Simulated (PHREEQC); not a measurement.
Part of a PHREEQC output (ion-association model, phreeqc.dat) (species under 1e-09 mol/kgw left out):

```
Initial solution 1.

-----------------------------Solution composition------------------------------

	Elements           Molality       Moles

	F                 1.030e-03   1.030e-03
	N(-3)             2.200e-04   2.200e-04
	S(6)              1.600e-03   1.600e-03

----------------------------Description of solution----------------------------

                                       pH  =   2.632      Charge balance
                                       pe  =   4.000
    Specific Conductance (µS/cm,  72°C)  = 2322
                        Density (g/cm³)  =   0.97673
                               Volume (L)  =   1.02401
                        Activity of water  =   1.000
                 Ionic strength (mol/kgw)  =   3.711e-03
                       Mass of water (kg)  =   1.000e+00
                 Total alkalinity (eq/kg)  =  -4.010e-03
                       Temperature (°C)  =  72.00
                  Electrical balance (eq)  =  -1.735e-18
 Percent error, 100*(Cat-|An|)/(Cat+|An|)  =  -0.00
                               Iterations  =   8
                                  Total H  = 1.110173e+02
                                  Total O  = 5.551262e+01

----------------------------Distribution of species----------------------------

                                               Log       Log       Log    mole V
   Species          Molality    Activity  Molality  Activity     Gamma  cm³/mol

   H+              2.494e-03   2.334e-03    -2.603    -2.632    -0.029      0.00
   H2O             5.551e+01   9.999e-01     1.744    -0.000     0.000     18.45
F             1.030e-03
   HF              9.164e-04   9.172e-04    -3.038    -3.038     0.000     13.77
   F-              1.127e-04   1.047e-04    -3.948    -3.980    -0.032     -2.24
   HF2-            4.506e-07   4.190e-07    -6.346    -6.378    -0.032     22.49
N(-3)         2.200e-04
   NH4+            2.179e-04   2.022e-04    -3.662    -3.694    -0.032     18.10
   NH4SO4-         2.103e-06   1.956e-06    -5.677    -5.709    -0.032     46.08
S(6)          1.600e-03
   SO4-2           9.990e-04   7.508e-04    -3.000    -3.124    -0.124     15.68
   HSO4-           5.989e-04   5.569e-04    -3.223    -3.254    -0.032     41.40
   NH4SO4-         2.103e-06   1.956e-06    -5.677    -5.709    -0.032     46.08

------------------------------Saturation indices-------------------------------

  Phase               SI** log IAP   log K(345 K,   1 atm)

  H2(g)           -13.45    -16.59   -3.13  H2
  H2O(g)           -0.48     -0.00    0.48  H2O
  NH3(g)          -10.04     -9.07    0.97  NH3
  O2(g)           -43.01    -46.10   -3.09  O2

**For a gas, SI = log10(fugacity). Fugacity = pressure * phi / 1 atm.
  For ideal gases, phi = 1.
```

### Question
What share of the F does its main species hold, and what mean charge does dissolved F carry?

### Answer
HF holds 89 % of the F; over all its species the charge per F is -0.11.

This is a speciation only: nothing precipitates in the calculation. Away from 25 °C the constants follow the database's enthalpies or fits; those with neither stay at their 25 °C values. Rows of some solids may be left out of the saturation table. The pe isn't typed and stays at its default of 4, so the indices of metals, sulfur and redox gases mean little. Solids whose constants lack an enthalpy keep their 25 °C log K in the table.
